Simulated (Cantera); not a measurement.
A Cantera script and its output.

```python
import numpy as np
import cantera as ct

gas = ct.Solution("gri30.yaml")
gas.TPX = 450, 130000, {'C2H4': 1, 'O2': 5.88, 'N2': 29.4}
inlet = ct.Reservoir(gas, clone=True)
gas.equilibrate("HP")  # start burning
reactor = ct.IdealGasConstPressureReactor(gas, energy="on", clone=False)
exhaust = ct.Reservoir(gas, clone=True)
tau = [0.031, 0.019, 0.011, 0.0064, 0.0038, 0.0022, 0.0013, 0.00077, 0.00046, 0.00027, 0.00016, 9.3e-05][0]
for a, b in ((inlet, reactor), (reactor, exhaust)):
    ct.MassFlowController(a, b, mdot=lambda t: reactor.mass / tau)
net = ct.ReactorNet([reactor])
show = ['C2H4', 'O2', 'CH2CO', 'C2H2', 'HO2', 'NO', 'HCN']

rows = []
print(f"{'tau/s':>10s}{'T/K':>9s}" + "".join(f"{s:>11s}" for s in show))
for tau in [0.031, 0.019, 0.011, 0.0064, 0.0038, 0.0022, 0.0013, 0.00077, 0.00046, 0.00027, 0.00016, 9.3e-05]:
    net.initial_time = 0.0
    net.advance(30 * tau)
    before = gas.X
    net.advance(40 * tau)
    drift = np.max(np.abs(gas.X - before) / (gas.X + 1e-9))
    rows.append([gas.T, *gas[show].X, drift])
    print(f"{tau:10.3e}{gas.T:9.1f}" + "".join(f"{x:11.3e}" for x in gas[show].X))
```

Result:

```
     tau/s      T/K       C2H4         O2      CH2CO       C2H2        HO2         NO        HCN
 3.100e-02   1503.8  1.989e-05  7.968e-02  1.263e-05  1.986e-06  6.565e-06  3.298e-06  2.079e-09
 1.900e-02   1499.5  2.590e-05  7.983e-02  1.667e-05  2.211e-06  8.662e-06  2.829e-06  2.251e-09
 1.100e-02   1492.9  3.488e-05  8.008e-02  2.255e-05  2.498e-06  1.168e-05  2.397e-06  2.585e-09
 6.400e-03   1483.8  4.726e-05  8.045e-02  3.017e-05  2.843e-06  1.555e-05  2.076e-06  3.225e-09
 3.800e-03   1471.5  6.438e-05  8.099e-02  3.976e-05  3.278e-06  2.032e-05  1.850e-06  4.379e-09
 2.200e-03   1453.4  9.195e-05  8.186e-02  5.322e-05  3.944e-06  2.686e-05  1.651e-06  6.561e-09
 1.300e-03   1428.6  1.371e-04  8.318e-02  7.178e-05  5.019e-06  3.557e-05  1.416e-06  1.018e-08
 7.700e-04   1391.7  2.284e-04  8.538e-02  1.026e-04  7.237e-06  4.922e-05  1.039e-06  1.592e-08
 4.600e-04   1310.5  6.282e-04  9.108e-02  2.097e-04  1.721e-05  8.888e-05  3.232e-07  2.116e-08
 2.700e-04    450.0  2.756e-02  1.621e-01 -1.599e-17 -1.516e-18 -2.352e-18 -2.351e-22 -3.217e-22
 1.600e-04    450.0  2.756e-02  1.621e-01 -1.282e-20 -1.216e-21 -1.886e-21 -1.885e-25 -2.579e-25
 9.300e-05    450.0  2.756e-02  1.621e-01 -8.096e-22 -7.680e-23 -1.191e-22 -1.191e-26 -1.629e-26
```

Model: GRI-Mech 3.0 (53 species, 325 reactions), integrated in Cantera. GRI-Mech 3.0 was tuned for natural gas; its chemistry of ethylene as a main component is partial and can be far from experiment.
